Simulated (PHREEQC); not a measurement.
Solution (25 °C): 5.8 mmol/kgw NH4Cl, 0.29 mmol/kgw Na2HPO4 and 0.27 mmol/kgw KCl. Closed to the air; pH follows from the charge balance.

All values are PHREEQC results (ion-association model, phreeqc.dat), not measurements.

Each row changes one thing in this solution. No solid was allowed to form.

```csv
case,pH,ionic strength (mol/kgw),HPO4-2 (mol/kgw),H2PO4- (mol/kgw),NH3 (mol/kgw),NaHPO4- (mol/kgw),SI of Sylvite (KCl),SI of Halite (NaCl)
as made,7.46,0.00677,0.000203,8.68e-5,8.65e-5,1.63e-7,-6.76,-7.10
temperature from 25 to 45 °C,7.09,0.00667,0.000153,0.000137,0.000137,1.21e-7,-6.86,-7.12
KCl replaced by K2CO3 at the same molality,(withheld),0.00688,0.000259,3.04e-5,0.000303,2.08e-7,-6.48,-7.12
KCl from 0.00027 to 0.00054 mol/kgw,7.46,0.00704,0.000203,8.66e-5,8.63e-5,1.62e-7,-6.44,-7.08
diluted 2-fold with water,7.47,0.00338,9.97e-5,4.52e-5,4.49e-5,4.39e-8,(withheld),-7.68
```

What belongs in the gaps?


- KCl replaced by K2CO3 at the same molality, pH: 8.03
- diluted 2-fold with water, SI of Sylvite (KCl): -7.34

At this temperature some constants are extrapolated from 25 °C, and those without enthalpy data are left unchanged.
